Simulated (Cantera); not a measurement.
Charge: 1 mol CO, 1.2 mol NH3, equilibrated at 2173.15 K.

Method: chemical equilibrium by Gibbs-energy minimisation in Cantera with the NASA 1993 tables (ideal gas, pure condensed phases). Candidate condensed phases: C, C6H6, C7H8, C8H18, H2O; 136 gas species. Rates play no part.

Task: At 0.750 Torr, list the 4 most abundant gas species with their mole fractions, and the condensed phases.

Result: H2 0.451, CO 0.279, N2 0.167, H 0.103. Condensed: gas only.
